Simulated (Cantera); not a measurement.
Feed: 1 mol C₂H₂, 0.24 mol O₂, 0.38 mol N₂, held at 900 K and 13.3 mbar.

Cantera equilibrium calculation (NASA polynomials, part measured and part estimated; ideal gas, pure solids and liquids). Candidate condensed phases: C, C₆H₆, C₇H₈, C₈H₁₈, H₂O; 136 gas species. Equilibrium is a limit: real reactors are often held back by kinetics, nucleation or transport.

**Question.** What is the equilibrium state?

**Answer.** 
- x(H₂): 0.536
- x(CO): 0.247
- x(N₂): 0.206
- x(CO₂): 0.00455
- x(H₂O): 0.00429
- x(CH₄): 0.00120
- x(NH₃): 2.88e-6
- n(C(graphite)): 1.53 mol
- gas amount: 1.842 mol
